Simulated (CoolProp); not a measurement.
The fluid at 298.15 K and 0.372 MPa (stagnation) flows isentropically through a choked orifice. The same conditions are run with several fluids, on thermodynamics alone (safety and materials aside).

The numbers come from the reference Helmholtz-energy equation of state of each fluid (ammonia: Gao 2020; R13: Platzer 1990; carbonyl sulfide: Lemmon 2006; propane: Lemmon 2009; CHF3 (R23): Penoncello 2003) in CoolProp. The equations of Platzer and Polt are older, rougher fits.

```json
[
 {"fluid": "ammonia", "throat to inlet pressure ratio": "0.545", "mass flux (kg/(m² s))": "664", "throat temperature (K)": "259.1"},
 {"fluid": "R13", "throat to inlet pressure ratio": "0.577", "mass flux (kg/(m² s))": "1560", "throat temperature (K)": "277.3"},
 {"fluid": "carbonyl sulfide", "throat to inlet pressure ratio": "0.554", "mass flux (kg/(m² s))": "1230", "throat temperature (K)": "263.3"},
 {"fluid": "propane", "throat to inlet pressure ratio": "0.582", "mass flux (kg/(m² s))": "1020", "throat temperature (K)": "278.7"},
 {"fluid": "CHF3 (R23)", "throat to inlet pressure ratio": "0.564", "mass flux (kg/(m² s))": "1300", "throat temperature (K)": "270.2"}
]
```
